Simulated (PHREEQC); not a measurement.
Hard or scaling water: speciation

A solution holds 0.0018 mol CaSO4, 0.78 mol Na2SO4 and 5.6e-05 mol H4SiO4 per kg of water, at 25 °C. Closed to the air; pH follows from the charge balance.

Model: ion-association model, wateq4f.dat, run in PHREEQC.

**Question.** Give the saturation index SI = log(IAP/K) of Mirabilite (Na2SO4:10H2O), Chalcedony (SiO2), SiO2(a) (SiO2), before anything precipitates. Which could form?

**Answer.** Mirabilite -0.41; Chalcedony -0.51; SiO2(a) -1.35. All of them are undersaturated. (pH 7.20.)

Caution: at this ionic strength the ion-association model is outside its range; a Pitzer model would be the better tool where its parameters exist.
